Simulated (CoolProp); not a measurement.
CHF3 (R23) at 443.16 K and 3.63 MPa flows at 4.9 m/s in a round tube of 2 mm bore and 1.5 µm roughness, fully developed (64/Re and Nu = 3.66 if laminar; Colebrook and Gnielinski if turbulent). Each further row changes one setting.

Model: reference Helmholtz-energy equation of state, Penoncello 2003, in CoolProp.

```tsv
case	Reynolds number	Darcy friction factor	pressure drop (Pa/m)	heat-transfer coefficient (W/(m² K))	mass flow (kg/h)
as stated	32900	0.0250	11000	1170	4.07
velocity 9.8 m/s	65900	0.0224	39500	2120	8.14
diameter 4 mm	65900	0.0211	4660	997	16.3
```

Viscosity comes from a separate model (Shan 2000). Thermal conductivity comes from a separate model (Shan 2000).
